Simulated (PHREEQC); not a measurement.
Part of a PHREEQC output (ion-association model, phreeqc.dat) (species under 1e-09 mol/kgw left out):

```
Initial solution 1.

-----------------------------Solution composition------------------------------

	Elements           Molality       Moles

	F                 4.880e-03   4.880e-03
	P                 1.500e-02   1.500e-02
	S(6)              3.100e-04   3.100e-04
	Si                4.800e-04   4.800e-04

----------------------------Description of solution----------------------------

                                       pH  =   2.230      Charge balance
                                       pe  =   4.000
    Specific Conductance (µS/cm,  95°C)  = 6909
                        Density (g/cm³)  =   0.96279
                               Volume (L)  =   1.04035
                        Activity of water  =   1.000
                 Ionic strength (mol/kgw)  =   6.516e-03
                       Mass of water (kg)  =   1.000e+00
                 Total alkalinity (eq/kg)  =  -2.050e-02
                       Temperature (°C)  =  95.00
                  Electrical balance (eq)  =  -5.835e-13
 Percent error, 100*(Cat-|An|)/(Cat+|An|)  =  -0.00
                               Iterations  =   9
                                  Total H  = 1.110649e+02
                                  Total O  = 5.556938e+01

----------------------------Distribution of species----------------------------

                                               Log       Log       Log    mole V
   Species          Molality    Activity  Molality  Activity     Gamma  cm³/mol

   H+              6.432e-03   5.889e-03    -2.192    -2.230    -0.038      0.00
   H2O             5.551e+01   9.995e-01     1.744    -0.000     0.000     18.73
F             4.880e-03
   HF              4.729e-03   4.736e-03    -2.325    -2.325     0.001     14.09
   F-              1.450e-04   1.312e-04    -3.839    -3.882    -0.044     -3.56
   HF2-            2.773e-06   2.511e-06    -5.557    -5.600    -0.043     21.84
   SiF6-2          3.563e-08   2.419e-08    -7.448    -7.616    -0.168     41.03
P             1.500e-02
   H3PO4           9.109e-03   9.123e-03    -2.041    -2.040     0.001     49.30
   H2PO4-          5.891e-03   5.352e-03    -2.230    -2.271    -0.042     30.62
   HPO4-2          1.142e-07   7.753e-08    -6.942    -7.111    -0.168      1.13
S(6)          3.100e-04
   HSO4-           2.267e-04   2.053e-04    -3.644    -3.688    -0.043     41.00
   SO4-2           8.325e-05   5.649e-05    -4.080    -4.248    -0.168     13.78
Si            4.800e-04
   H4SiO4          4.800e-04   4.807e-04    -3.319    -3.318     0.001     48.95
   SiF6-2          3.563e-08   2.419e-08    -7.448    -7.616    -0.168     41.03

------------------------------Saturation indices-------------------------------

  Phase               SI** log IAP   log K(368 K,   1 atm)

  Chalcedony       -0.42     -3.32   -2.89  SiO2
  H2(g)           -12.75    -15.86   -3.11  H2
  H2O(g)           -0.08     -0.00    0.08  H2O
  O2(g)           -39.26    -42.37   -3.11  O2
  Quartz           -0.17     -3.32   -3.15  SiO2
  SiO2(a)          -1.07     -3.32   -2.25  SiO2

**For a gas, SI = log10(fugacity). Fugacity = pressure * phi / 1 atm.
  For ideal gases, phi = 1.
```

**Question.** What share of the F does its main species hold, and what mean charge does dissolved F carry?

**Answer.** HF holds 97 % of the F; over all its species the charge per F is -0.03.

No solid was allowed to form. At this temperature some constants are extrapolated from 25 °C, and those without enthalpy data are left unchanged. SiF6-2 is the database's only silicon fluoride. Rows of some solids may be left out of the saturation table. The pe isn't typed and stays at its default of 4, so the indices of metals, sulfur and redox gases mean little. Solids whose constants lack an enthalpy keep their 25 °C log K in the table.
